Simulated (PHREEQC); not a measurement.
Part of a PHREEQC output (ion-association model, phreeqc.dat) (species under 1e-09 mol/kgw left out):

```
Initial solution 1.

-----------------------------Solution composition------------------------------

	Elements           Molality       Moles

	Ca                4.800e-04   4.800e-04
	Cl                5.560e-03   5.560e-03
	Cu(2)             2.300e-03   2.300e-03
	F                 5.300e-01   5.300e-01

----------------------------Description of solution----------------------------

                                       pH  =   1.513      Charge balance
                                       pe  =   4.000
    Specific Conductance (µS/cm,  25°C)  = 12135
                        Density (g/cm³)  =   1.00156
                               Volume (L)  =   1.00939
                        Activity of water  =   0.991
                 Ionic strength (mol/kgw)  =   4.352e-02
                       Mass of water (kg)  =   1.000e+00
                 Total alkalinity (eq/kg)  =  -5.300e-01
                       Temperature (°C)  =  25.00
                  Electrical balance (eq)  =  -1.701e-14
 Percent error, 100*(Cat-|An|)/(Cat+|An|)  =  -0.00
                               Iterations  =   9
                                  Total H  = 1.115424e+02
                                  Total O  = 5.550622e+01

----------------------------Distribution of species----------------------------

                                               Log       Log       Log    mole V
   Species          Molality    Activity  Molality  Activity     Gamma  cm³/mol

   H+              3.568e-02   3.066e-02    -1.448    -1.513    -0.066      0.00
   H2O             5.551e+01   9.906e-01     1.744    -0.004     0.000     18.07
Ca            4.800e-04
   Ca+2            4.800e-04   2.352e-04    -3.319    -3.629    -0.310    -17.65
Cl            5.560e-03
   Cl-             5.545e-03   4.565e-03    -2.256    -2.341    -0.084     18.24
   CuCl+           1.526e-05   1.259e-05    -4.817    -4.900    -0.084      0.81
   CuCl2           3.055e-08   3.086e-08    -7.515    -7.511     0.004     31.02
Cu(2)         2.300e-03
   Cu+2            2.052e-03   1.025e-03    -2.688    -2.989    -0.302    -26.15
   CuF+            2.329e-04   1.931e-04    -3.633    -3.714    -0.081     (0)
   CuCl+           1.526e-05   1.259e-05    -4.817    -4.900    -0.084      0.81
   CuCl2           3.055e-08   3.086e-08    -7.515    -7.511     0.004     31.02
F             5.300e-01
   HF              4.715e-01   4.762e-01    -0.327    -0.322     0.004     12.50
   HF2-            2.283e-02   1.893e-02    -1.642    -1.723    -0.081     22.23
   F-              1.262e-02   1.036e-02    -1.899    -1.985    -0.086     -1.15
   CuF+            2.329e-04   1.931e-04    -3.633    -3.714    -0.081     (0)

------------------------------Saturation indices-------------------------------

  Phase               SI** log IAP   log K(298 K,   1 atm)

  Fluorite          3.00     -7.60  -10.60  CaF2
  H2(g)           -11.08    -14.18   -3.10  H2
  H2O(g)           -1.51     -0.00    1.50  H2O
  O2(g)           -61.14    -64.03   -2.89  O2

**For a gas, SI = log10(fugacity). Fugacity = pressure * phi / 1 atm.
  For ideal gases, phi = 1.
```

Question: What share of the F does its main species hold, and what mean charge does dissolved F carry?

Answer: HF holds 89 % of the F; over all its species the charge per F is -0.07.

Precipitation was switched off in this run. Examples of supersaturated solids here: Fluorite. Others may be too. Rows of some solids may be left out of the saturation table. The pe isn't typed and stays at its default of 4, so the indices of metals, sulfur and redox gases mean little. The printed conductance leaves out ions that have no diffusion coefficient in the database.
